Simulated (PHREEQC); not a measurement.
A solution holds 0.036 mol HF, 0.24 mol NaF, 0.00023 mol (NH4)2SiF6 and 0.15 mol TMAH per kg of water, at 25 °C. Closed to the air; pH follows from the charge balance.

Model: ion-association model, phreeqc.dat, run in PHREEQC.

### Question
Give the saturation index SI = log(IAP/K) of Chalcedony (SiO2), Quartz (SiO2), before anything precipitates. Which could form?

### Answer
Chalcedony -3.65; Quartz -3.22. All of them are undersaturated. (pH 12.87.)

(CH3)4N+ isn't in the database: it is added as a free cation with an ion size of 4 Å. SiF6-2 is the database's only silicon fluoride.
